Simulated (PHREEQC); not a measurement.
Dissolve 110 mmol/kgw AgF, 14 mmol/kgw HNO3 and 150 mmol/kgw Cu(NO3)2 at 15 °C. Closed to the air; pH follows from the charge balance.

The numbers come from PHREEQC with the ion-association model, wateq4f.dat.

Q: Give the saturation index SI = log(IAP/K) of Cu(OH)2 (Cu(OH)2), CuF2:2H2O (CuF2:2H2O), Tenorite (CuO), before anything precipitates. Which could form?

A: Cu(OH)2 -3.30; CuF2:2H2O +0.11; Tenorite -2.28. Supersaturated: CuF2:2H2O. (pH 3.62.)
